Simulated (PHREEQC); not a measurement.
PHREEQC input (ion-association model, phreeqc.dat):

```
SOLUTION 1
  temp 78
  units mmol/kgw
  pH 7 charge
  S(6) 47
  Zn 18
  Cl 46
  Mg 23
END
```

Output (species under 1e-10 mol/kgw left out):

```
Initial solution 1.

-----------------------------Solution composition------------------------------

	Elements           Molality       Moles

	Cl                4.600e-02   4.600e-02
	Mg                2.300e-02   2.300e-02
	S(6)              4.700e-02   4.700e-02
	Zn                1.800e-02   1.800e-02

----------------------------Description of solution----------------------------

                                       pH  =   1.619      Charge balance
                                       pe  =   4.000
    Specific Conductance (µS/cm,  78°C)  = 36252
                        Density (g/cm³)  =   0.97925
                               Volume (L)  =   1.02929
                        Activity of water  =   0.997
                 Ionic strength (mol/kgw)  =   1.194e-01
                       Mass of water (kg)  =   1.000e+00
                 Total alkalinity (eq/kg)  =  -5.800e-02
                       Temperature (°C)  =  78.00
                  Electrical balance (eq)  =   1.520e-14
 Percent error, 100*(Cat-|An|)/(Cat+|An|)  =   0.00
                               Iterations  =   9
                                  Total H  = 1.110704e+02
                                  Total O  = 5.569422e+01

----------------------------Distribution of species----------------------------

                                               Log       Log       Log    mole V
   Species          Molality    Activity  Molality  Activity     Gamma  cm³/mol

   H+              2.997e-02   2.404e-02    -1.523    -1.619    -0.096      0.00
   H2O             5.551e+01   9.975e-01     1.744    -0.001     0.000     18.52
Cl            4.600e-02
   Cl-             4.267e-02   3.120e-02    -1.370    -1.506    -0.136     17.92
   ZnCl+           3.137e-03   2.305e-03    -2.503    -2.637    -0.134     15.14
   ZnCl2           8.778e-05   9.023e-05    -4.057    -4.045     0.012     43.10
   ZnCl3-          5.632e-06   4.138e-06    -5.249    -5.383    -0.134     18.36
   ZnCl4-2         2.897e-07   9.243e-08    -6.538    -7.034    -0.496    149.55
   ZnOHCl          1.573e-10   1.617e-10    -9.803    -9.791     0.012     (0)
Mg            2.300e-02
   Mg+2            1.445e-02   5.072e-03    -1.840    -2.295    -0.455    -22.86
   MgSO4           8.552e-03   8.791e-03    -2.068    -2.056     0.012      6.97
S(6)          4.700e-02
   HSO4-           2.803e-02   2.099e-02    -1.552    -1.678    -0.126     41.77
   MgSO4           8.552e-03   8.791e-03    -2.068    -2.056     0.012      6.97
   SO4-2           7.352e-03   2.320e-03    -2.134    -2.635    -0.501     17.09
   ZnSO4           2.822e-03   2.901e-03    -2.549    -2.537     0.012     16.89
   Zn(SO4)2-2      1.230e-04   3.869e-05    -3.910    -4.412    -0.503     13.65
Zn            1.800e-02
   Zn+2            1.182e-02   3.772e-03    -1.927    -2.423    -0.496    -27.33
   ZnCl+           3.137e-03   2.305e-03    -2.503    -2.637    -0.134     15.14
   ZnSO4           2.822e-03   2.901e-03    -2.549    -2.537     0.012     16.89
   Zn(SO4)2-2      1.230e-04   3.869e-05    -3.910    -4.412    -0.503     13.65
   ZnCl2           8.778e-05   9.023e-05    -4.057    -4.045     0.012     43.10
   ZnCl3-          5.632e-06   4.138e-06    -5.249    -5.383    -0.134     18.36
   ZnCl4-2         2.897e-07   9.243e-08    -6.538    -7.034    -0.496    149.55
   ZnOH+           6.961e-09   5.212e-09    -8.157    -8.283    -0.126     (0)
   ZnOHCl          1.573e-10   1.617e-10    -9.803    -9.791     0.012     (0)

------------------------------Saturation indices-------------------------------

  Phase               SI** log IAP   log K(351 K,   1 atm)

  H2(g)           -11.45    -14.58   -3.13  H2
  H2O(g)           -0.37     -0.00    0.37  H2O
  O2(g)           -45.59    -48.69   -3.10  O2
  Zn(OH)2(e)      -10.69      0.81   11.50  Zn(OH)2

**For a gas, SI = log10(fugacity). Fugacity = pressure * phi / 1 atm.
  For ideal gases, phi = 1.
```

This is a speciation only: nothing precipitates in the calculation. Species that the database lacks are ignored. Constants without temperature data keep their 25 °C values here. Rows of some solids may be left out of the saturation table. The pe isn't typed and stays at its default of 4, so the indices of metals, sulfur and redox gases mean little. Solids whose constants lack an enthalpy keep their 25 °C log K in the table.
